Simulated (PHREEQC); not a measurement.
A solution holds 0.035 mol/kgw Pb(NO3)2, 0.007 mol/kgw H3AsO4, 0.0012 mol/kgw HCl and 0.00054 mol/kgw NaCl, at 25 °C. Closed to the air; pH follows from the charge balance.

Equilibrium calculation in PHREEQC: ion-association model, wateq4f.dat.

Each row changes one thing in this solution. No solid was allowed to form.

| case | pH | ionic strength (mol/kgw) | NO3- (mol/kgw) | Pb+2 (mol/kgw) | PbNO3+ (mol/kgw) | H2AsO4- (mol/kgw) | SI of Cotunnite (PbCl2) | SI of Pb(OH)2 (Pb(OH)2) |
|---|---|---|---|---|---|---|---|---|
| as made | 2.35 | 0.0926 | 0.0614 | 0.0259 | 0.00864 | 0.00416 | -3.27 | -5.45 |
| NaCl left out | 2.35 | 0.0923 | 0.0613 | 0.0260 | 0.00869 | 0.00416 | -3.59 | -5.45 |
| H3AsO4 from 0.007 to 0.0105 mol/kgw | 2.25 | 0.0942 | 0.0614 | 0.0259 | 0.00861 | 0.00563 | -3.27 | [?] |
| diluted 10-fold with water | 3.17 | 0.0108 | 0.00679 | 0.00327 | 0.000213 | 0.000624 | -5.58 | -4.48 |
| temperature from 25 to 90 °C | 2.41 | 0.0930 | [?] | 0.0263 | [?] | 0.00358 | -4.52 | -3.55 |
| 0.0022 mol/kgw CsOH added | 2.51 | 0.0932 | 0.0614 | 0.0259 | 0.00863 | 0.00474 | -3.27 | -5.14 |
| temperature from 25 to 15 °C | 2.34 | 0.0927 | 0.0612 | 0.0258 | 0.00876 | 0.00428 | -3.06 | -5.82 |
| 0.0088 mol/kgw Na2SO4 added | 2.39 | 0.100 | 0.0626 | 0.0221 | 0.00736 | 0.00432 | -3.31 | -5.46 |
| NaCl from 0.00054 to 5.4e-05 mol/kgw | 2.35 | 0.0924 | 0.0613 | 0.0260 | 0.00868 | 0.00416 | -3.55 | -5.45 |

Question: What belongs in the gaps?

Answer: 
- H3AsO4 from 0.007 to 0.0105 mol/kgw, SI of Pb(OH)2 (Pb(OH)2): -5.66
- temperature from 25 to 90 °C, NO3- (mol/kgw): 0.0623
- temperature from 25 to 90 °C, PbNO3+ (mol/kgw): 0.00771

Species that the database lacks are ignored. Some of these states are supersaturated (in Anglesite, for instance). Away from 25 °C the constants follow the database's enthalpies or fits; those with neither stay at their 25 °C values. The database has no arsenate complexes of Pb.
